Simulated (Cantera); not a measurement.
**Dilute partial oxidation**

An isothermal, constant-pressure homogeneous reactor starts with C2H4 : O2 : N2 = 0.007 : 0.0031 : 1 (molar parts), equivalence ratio 6.8, at 975 K and 500000 Pa.

Model: GRI-Mech 3.0 (53 species, 325 reactions), integrated in Cantera. GRI-Mech 3.0 was tuned for natural gas; its chemistry of ethylene as a main component is partial and can be far from experiment. GRI-Mech 3.0 stops at C3 and has no aromatics, soot or wall deposition, so with more carbon than oxygen in the feed, carbon stays in small species such as C2H2 where larger ones or solid carbon would form. Below about 1000 K GRI-Mech 3.0 lacks low-temperature oxidation paths.

```
t (s)      x C2H4      x O2     x HO2      x CO     x N2O    x NO
--------  -------  --------  --------  --------  --------  ------
2.00e-6   0.00693   0.00307    <1e-12    <1e-12    <1e-12  <1e-12
1.00e-5   0.00693   0.00307    <1e-12    <1e-12    <1e-12  <1e-12
5.02e-5   0.00693   0.00307    <1e-12    <1e-12    <1e-12  <1e-12
0.000252  0.00693   0.00307    <1e-12    <1e-12    <1e-12  <1e-12
0.00126   0.00693   0.00307    <1e-12    <1e-12    <1e-12  <1e-12
0.00632   0.00693   0.00307    <1e-12    <1e-12    <1e-12  <1e-12
0.0317    0.00693   0.00307    <1e-12    <1e-12    <1e-12  <1e-12
0.159     0.00693   0.00307  2.39e-12  1.37e-12    <1e-12  <1e-12
0.796     0.00693   0.00307  7.96e-10  5.68e-10    <1e-12  <1e-12
3.99      0.00435   5.47e-7  3.19e-10   0.00346  9.61e-10  <1e-12
20.0      0.00429  1.54e-10    <1e-12   0.00361  8.67e-10  <1e-12
```
x: mole fraction; the columns are a selection and need not sum to one.

Equilibrium at this temperature and pressure: C2H4 0.000185, O2 <1e-12, HO2 <1e-12, CO 0.00611, N2O <1e-12, NO <1e-12 (gas phase only).
